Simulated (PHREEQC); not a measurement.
Consider water at 80 °C and 10 atm with 0.0065 mol/kgw CuCl2, 4.2e-05 mol/kgw HNO3 and 0.057 mol/kgw FeCl3. Closed to the air; pH follows from the charge balance.

All values are PHREEQC results (ion-association model, phreeqc.dat), not measurements.

**Question.** Give the saturation index SI = log(IAP/K) of Goethite (FeOOH), Hematite (Fe2O3), before anything precipitates. Which could form?

**Answer.** Goethite +4.53; Hematite +11.28. Supersaturated: Goethite, Hematite. (pH 1.73.)

Constants without temperature data keep their 25 °C values here.

A positive SI says that a solid can form, not how fast.
